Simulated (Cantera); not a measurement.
**Thermodynamics of carbon deposition, reforming and gasification, feed CH₃OH + NH₃ + H₂**

Input: 1 mol CH₃OH, 0.12 mol NH₃, 25 mol H₂, at 2602 °C and 12.0 mbar.

Cantera equilibrium calculation (NASA polynomials, part measured and part estimated; ideal gas, pure solids and liquids). Candidate condensed phases: C, C₆H₆, C₇H₈, C₈H₁₈, H₂O; 136 gas species. Equilibrium is a limit: real reactors are often held back by kinetics, nucleation or transport.

```yaml
x(H): 0.595
x(H₂): 0.379
x(CO): 0.0249
x(N₂): 0.00149
x(HCN): 2.35e-6
x(N): 2.12e-6
x(H₂O): 2.00e-6
gas_amount: 40.19 mol
log10 activity of C(graphite) (absent): -3.21
```
